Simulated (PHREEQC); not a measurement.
Part of a PHREEQC output (ion-association model, wateq4f.dat) (species under 1e-09 mol/kgw left out):

```
Initial solution 1.

-----------------------------Solution composition------------------------------

	Elements           Molality       Moles

	F                 9.622e-01   9.622e-01
	N(-3)             3.211e-01   3.211e-01
	S(6)              8.500e-04   8.500e-04
	Si                1.600e-01   1.600e-01

----------------------------Description of solution----------------------------

                                       pH  =   2.833      Charge balance
                                       pe  =   4.000
                        Activity of water  =   0.992
                 Ionic strength (mol/kgw)  =   4.826e-01
                       Mass of water (kg)  =   1.000e+00
                 Total alkalinity (eq/kg)  =  -6.428e-01
                       Temperature (°C)  =  20.00
                  Electrical balance (eq)  =   2.123e-10
 Percent error, 100*(Cat-|An|)/(Cat+|An|)  =   0.00
                               Iterations  =  11
                                  Total H  = 1.123030e+02
                                  Total O  = 5.551128e+01

----------------------------Distribution of species----------------------------

                                               Log       Log       Log    mole V
   Species          Molality    Activity  Molality  Activity     Gamma  cm³/mol

   H+              1.916e-03   1.470e-03    -2.718    -2.833    -0.115      0.00
   H2O             5.551e+01   9.917e-01     1.744    -0.004     0.000     18.05
F             9.622e-01
   SiF6-2          1.596e-01   3.513e-02    -0.797    -1.454    -0.657     (0)
   HF              2.464e-03   2.754e-03    -2.608    -2.560     0.048     (0)
   F-              2.143e-03   1.366e-03    -2.669    -2.865    -0.196     (0)
   HF2-            2.171e-05   1.384e-05    -4.663    -4.859    -0.196     (0)
   H2F2            2.113e-05   2.362e-05    -4.675    -4.627     0.048     (0)
N(-3)         3.211e-01
   NH4+            3.207e-01   2.355e-01    -0.494    -0.628    -0.134     (0)
   NH4SO4-         4.018e-04   2.752e-04    -3.396    -3.560    -0.164     (0)
   NH3             6.375e-08   6.375e-08    -7.196    -7.196     0.000     (0)
S(6)          8.500e-04
   SO4-2           4.308e-04   9.072e-05    -3.366    -4.042    -0.677     (0)
   NH4SO4-         4.018e-04   2.752e-04    -3.396    -3.560    -0.164     (0)
   HSO4-           1.737e-05   1.165e-05    -4.760    -4.934    -0.174     (0)
Si            1.600e-01
   SiF6-2          1.596e-01   3.513e-02    -0.797    -1.454    -0.657     (0)
   H4SiO4          4.154e-04   4.642e-04    -3.382    -3.333     0.048     (0)

------------------------------Saturation indices-------------------------------

  Phase               SI** log IAP   log K(293 K,   1 atm)

  Chalcedony        0.28     -3.33   -3.61  SiO2
  Cristobalite      0.33     -3.33   -3.66  SiO2
  H2(g)           -13.67    -16.79   -3.13  H2
  H2O(g)           -1.65     -0.00    1.64  H2O
  NH3(g)           -9.07     -7.20    1.87  NH3
  O2(g)           -57.59    -60.44   -2.85  O2
  Quartz            0.73     -3.33   -4.06  SiO2
  Silicagel        -0.25     -3.33   -3.07  SiO2
  SiO2(a)          -0.57     -3.33   -2.75  SiO2

**For a gas, SI = log10(fugacity). Fugacity = pressure * phi / 1 atm.
  For ideal gases, phi = 1.
```

What share of the S does its main species hold, and what mean charge does dissolved S carry?

SO4-2 holds 51 % of the S; over all its species the charge per S is -1.51.

This is a speciation only: nothing precipitates in the calculation. Saturation is exceeded, for instance for Quartz (slow to form), Chalcedony (slow to form); the values hold only as long as no solid forms. Complexes and solids missing from the database can't appear. SiF6-2 is the database's only silicon fluoride. Rows of some solids may be left out of the saturation table. The pe isn't typed and stays at its default of 4, so the indices of metals, sulfur and redox gases mean little.
